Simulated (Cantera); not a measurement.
Cantera run:

```python
import numpy as np
import cantera as ct

gas_names = """
    Electron C C+ C- CF CF+ CF2 CF2+ CF3 CF3+ CF4 CH CH+ CHF3 CH2 CH2F2 CH3 CH3F CH4 C2 C2+ C2- C2F2
    C2F4 C2H C2HF C2H2,acetylene C2H2,vinylidene C2H3,vinyl C2H4 C2H5 C2H6 C3 C3H3,propargyl C3H4,allene
    C3H4,propyne C3H4,cyclo- C3H5,allyl C3H6,propylene C3H6,cyclo- C3H7,n-propyl C3H7,i-propyl C3H8 C4
    C4H2 C4H4,1,3-cyclo- C4H6,butadiene C4H6,2-butyne C4H6,cyclo- C4H8,1-butene C4H8,cis2-buten
    C4H8,tr2-butene C4H8,isobutene C4H8,cyclo- C4H9,n-butyl C4H9,i-butyl C4H9,s-butyl C4H9,t-butyl
    C4H10,isobutane C4H10,n-butane C5 C5H6,1,3cyclo- C5H8,cyclo- C5H10,1-pentene C5H10,cyclo-
    C5H11,pentyl C5H11,t-pentyl C5H12,n-pentane C5H12,i-pentane CH3C(CH3)2CH3 C6H2 C6H5,phenyl C6H6
    C6H10,cyclo- C6H12,1-hexene C6H12,cyclo- C6H13,n-hexyl C7H7,benzyl C7H8 C7H14,1-heptene
    C7H15,n-heptyl C7H16,n-heptane C8H8,styrene C8H10,ethylbenz C8H16,1-octene C8H17,n-octyl
    C8H18,isooctane C8H18,n-octane C9H19,n-nonyl C10H8,naphthale C10H21,n-decyl C12H9,o-bipheny
    C12H10,bipheny F F+ F- F2 H H+ H- HF H2 H2+ H2- H2F2 H3F3 H4F4 H5F5 H6F6 H7F7
""".split()
cond_names = """
    C(gr) C6H6(L) C7H8(L) C8H18(L),n-octa
""".split()


def load(file, names, dense=False):
    # The tables refer to 1 bar. Condensed volumes are neglected.
    table = {s.name: s for s in ct.Species.list_from_file(file)}
    out = []
    for n in names:
        d = dict(table[n].input_data)
        d["thermo"] = dict(d["thermo"], **{"reference-pressure": 1e5})
        if dense:
            d["equation-of-state"] = {"model": "constant-volume", "density": "1e6 g/cm^3"}
        out.append(ct.Species.from_dict(d))
    return out


gas = ct.Solution(thermo="ideal-gas", species=load("nasa_gas.yaml", gas_names))
cond = {s.name: ct.Solution(thermo="fixed-stoichiometry", species=[s], name=s.name)
        for s in load("nasa_condensed.yaml", cond_names, dense=True)}
atoms = {
    'C2F6': {'C': 2, 'F': 6},
    'CH4': {'C': 1, 'H': 4},
    'H2': {'H': 2},
}
top_T = {'C(gr)': 4500}  # K; cautious upper limits of use, not melting points


def equilibrate(T, P, feed):
    n = {}
    for name, mol in feed.items():
        for a, k in atoms[name].items():
            n[a] = n.get(a, 0.0) + k * mol
    gas.TPX = T, P, n
    mass = sum(n.values()) * gas.mean_molecular_weight
    gas.equilibrate("TP")
    valid = [c for c in cond.values() if c.min_temp <= T <= top_T.get(c.name, c.max_temp)]
    mix = ct.Mixture([(gas, mass / gas.mean_molecular_weight)] + [(c, 0.0) for c in valid])
    mix.T, mix.P = T, P
    mix.equilibrate("TP", solver="vcs", rtol=1e-11, max_steps=5000)
    return mix


results = []
feed = {'C2F6': 1, 'CH4': 0.11, 'H2': 11}  # mol
P = 5400  # Pa
for T in [2500, 3000, 3500, 4000, 4500, 5000]:
    mix = equilibrate(T, P, feed)
    results.append((T, P, feed, dict(zip(mix.species_names, mix.species_moles))))

top = {s: max(r[3][s] / sum(r[3][g] for g in gas_names) for r in results) for s in gas_names}
cols = sorted((s for s in top if top[s] > 1e-05), key=lambda s: -top[s])[:5]
seen = [c for c in cond_names if any(r[3].get(c, 0) > 1e-12 for r in results)]
print("log10 of partial pressures in bar; condensed amounts in mol")
print(f"{'T/K':>10s}" + "".join(f"{s[:9]:>10s}" for s in cols + seen))
for T, P, feed, n in results:
    ng = sum(n[g] for g in gas_names)
    print(f"{T:10.4g}" + "".join(f"{np.log10(max(n[s] / ng * P / 1e5, 1e-99)):10.3f}" for s in cols)
          + "".join(f"{n.get(c, 0):10.4g}" for c in seen))
```

It prints:

```
log10 of partial pressures in bar; condensed amounts in mol
       T/K         H        H2        HF         F         C     C(gr)
      2500    -2.379    -1.559    -1.660    -5.160    -6.779     1.942
      3000    -1.717    -1.831    -1.737    -3.832    -4.295    0.9877
      3500    -1.469    -2.480    -1.906    -2.766    -3.033         0
      4000    -1.417    -3.240    -2.354    -2.148    -2.513         0
      4500    -1.405    -3.888    -3.070    -2.004    -2.437         0
      5000    -1.403    -4.422    -3.744    -1.980    -2.430         0
```

Cantera equilibrium calculation (NASA polynomials, part measured and part estimated; ideal gas, pure solids and liquids). The feed counts by its element totals alone.
